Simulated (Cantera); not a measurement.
Premixed flame

A freely propagating, adiabatic, planar premixed flame of 7.13 % C2H4, 19.5 % O2, 73.4 % N2, unburnt at 650 K and 100.0 Torr; mixture-averaged transport, grid criteria slope 0.08 and curve 0.16, no radiation.

Detailed kinetics in Cantera: GRI-Mech 3.0 (53 species, 325 reactions). GRI-Mech 3.0 was tuned for natural gas; its chemistry of ethylene as a main component is partial and can be far from experiment. Burning velocities carry a grid error of a few per cent, more on coarse grids.

| z (mm) | T (K) | u (m/s) | x C2H4 | x O2 | x NO | x H2O | x O | x CH2O |
|---|---|---|---|---|---|---|---|---|
| -4.80 | 650 | 3.64 | 0.0713 | 0.195 | <1e-8 | 7.00e-7 | <1e-8 | 2.16e-8 |
| -3.20 | 650 | 3.64 | 0.0712 | 0.194 | <1e-8 | 1.29e-5 | <1e-8 | 6.63e-7 |
| -2.40 | 651 | 3.65 | 0.0711 | 0.194 | <1e-8 | 8.80e-5 | 1.06e-8 | 6.27e-6 |
| -1.60 | 660 | 3.71 | 0.0706 | 0.193 | <1e-8 | 0.00105 | 4.63e-7 | 9.70e-5 |
| -0.800 | 904 | 5.18 | 0.0597 | 0.171 | 2.51e-7 | 0.0196 | 4.16e-5 | 0.00146 |
| -0.400 | 1306 | 7.66 | 0.0364 | 0.131 | 1.34e-6 | 0.0484 | 0.000395 | 0.00168 |
| 0 | 1712 | 10.3 | 0.0107 | 0.0856 | 4.95e-6 | 0.0774 | 0.00160 | 0.000757 |
| 0.400 | 1948 | 11.8 | 0.00119 | 0.0540 | 1.19e-5 | 0.0949 | 0.00428 | 0.000227 |
| 0.800 | 2019 | 12.3 | 5.56e-5 | 0.0382 | 1.87e-5 | 0.102 | 0.00757 | 3.61e-5 |
| 1.60 | 2044 | 12.4 | 5.32e-8 | 0.0278 | 2.51e-5 | 0.101 | 0.0102 | 2.05e-7 |
| 3.20 | 2061 | 12.4 | <1e-8 | 0.0236 | 2.89e-5 | 0.0973 | 0.0108 | <1e-8 |
| 6.40 | 2077 | 12.5 | <1e-8 | 0.0221 | 3.43e-5 | 0.0961 | 0.0107 | <1e-8 |
| 12.8 | 2100 | 12.6 | <1e-8 | 0.0215 | 4.56e-5 | 0.0971 | 0.0102 | <1e-8 |
x: mole fraction of selected species; z is measured from the peak of heat release.

```yaml
laminar_burning_velocity: 364 cm/s
thermal_thickness: 1.60 mm
peak x(O): 0.0108
peak x(CH2O): 0.00181
grid_points: 171
```
